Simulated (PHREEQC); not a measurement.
## Metal-bearing waste water: speciation

Make-up at 25 °C: 0.0027 mol/kgw FeSO4, 0.00047 mol/kgw ZnCl2, 0.017 mol/kgw NaF and 0.0097 mol/kgw Na2SO4. Closed to the air; pH follows from the charge balance.

The numbers come from PHREEQC with the ion-association model, phreeqc.dat.

Task: Give the saturation index SI = log(IAP/K) of Melanterite (FeSO4:7H2O), Zn(OH)2(e) (Zn(OH)2), before anything precipitates. Which could form?

Result: Melanterite -3.17; Zn(OH)2(e) -1.76. All of them are undersaturated. (pH 6.81.)

Fluoro complexes past AlF4- and FeF3 are missing from the database.
